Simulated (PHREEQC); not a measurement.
Na2HPO4 is added in steps, without added water, to 1 kg of water holding 4 mmol/kgw NaAsO2 and 1.5 mmol/kgw ZnSO4, at 25 °C. The system is closed to oxygen. CO2 from the air is kept out. Only these solids could form: Zn(OH)2-e, Zn4(OH)6SO4, Zn3(PO4)2:4w, Arsenolite, Mirabilite, Goslarite.

Base run: PHREEQC, ion-association model, wateq4f.dat. Each further column changes one thing. The table gives pH.

```json
[
 {"Na2HPO4 added (mol)": "0", "base": "8.64", "0.00061 mol/kgw KCl added": "8.64", "0.0019 mol/kgw KCl added": "8.63", "diluted 5-fold with water": "8.66", "no solid may form": "8.92"},
 {"Na2HPO4 added (mol)": "0.0015", "base": "8.91", "0.00061 mol/kgw KCl added": "8.91", "0.0019 mol/kgw KCl added": "8.91", "diluted 5-fold with water": "8.97", "no solid may form": "8.92"},
 {"Na2HPO4 added (mol)": "0.0025", "base": "9.02", "0.00061 mol/kgw KCl added": "9.02", "0.0019 mol/kgw KCl added": "9.02", "diluted 5-fold with water": "9.07", "no solid may form": "8.92"},
 {"Na2HPO4 added (mol)": "0.004", "base": "9.12", "0.00061 mol/kgw KCl added": "9.12", "0.0019 mol/kgw KCl added": "9.11", "diluted 5-fold with water": "9.16", "no solid may form": "8.93"},
 {"Na2HPO4 added (mol)": "0.0055", "base": "9.18", "0.00061 mol/kgw KCl added": "9.18", "0.0019 mol/kgw KCl added": "9.18", "diluted 5-fold with water": "9.21", "no solid may form": "8.93"},
 {"Na2HPO4 added (mol)": "0.0065", "base": "9.21", "0.00061 mol/kgw KCl added": "9.21", "0.0019 mol/kgw KCl added": "9.21", "diluted 5-fold with water": "9.24", "no solid may form": "8.93"},
 {"Na2HPO4 added (mol)": "0.008", "base": "9.25", "0.00061 mol/kgw KCl added": "9.25", "0.0019 mol/kgw KCl added": "9.25", "diluted 5-fold with water": "9.28", "no solid may form": "8.94"},
 {"Na2HPO4 added (mol)": "0.0095", "base": "9.28", "0.00061 mol/kgw KCl added": "9.28", "0.0019 mol/kgw KCl added": "9.28", "diluted 5-fold with water": "9.31", "no solid may form": "8.94"},
 {"Na2HPO4 added (mol)": "0.0105", "base": "9.30", "0.00061 mol/kgw KCl added": "9.30", "0.0019 mol/kgw KCl added": "9.30", "diluted 5-fold with water": "9.32", "no solid may form": "8.94"},
 {"Na2HPO4 added (mol)": "0.012", "base": "9.33", "0.00061 mol/kgw KCl added": "9.33", "0.0019 mol/kgw KCl added": "9.32", "diluted 5-fold with water": "9.34", "no solid may form": "8.95"}
]
```

H3PO4, which wateq4f.dat lacks, is added to it with the constant of phreeqc.dat. The database has no phosphate complexes of Zn. In at least one series the solution becomes supersaturated in solids that the run did not let form, among them Zn(OH)2-e, Zn4(OH)6SO4, Zn3(PO4)2:4w. Solids allowed in the column '0.00061 mol/kgw KCl added': Zn(OH)2-e, Zn4(OH)6SO4, Zn5(OH)8Cl2, Zn3(PO4)2:4w, Arsenolite, Halite, Mirabilite, Goslarite. Solids allowed in the column '0.0019 mol/kgw KCl added': Zn(OH)2-e, Zn4(OH)6SO4, Zn5(OH)8Cl2, Zn3(PO4)2:4w, Arsenolite, Halite, Mirabilite, Goslarite.
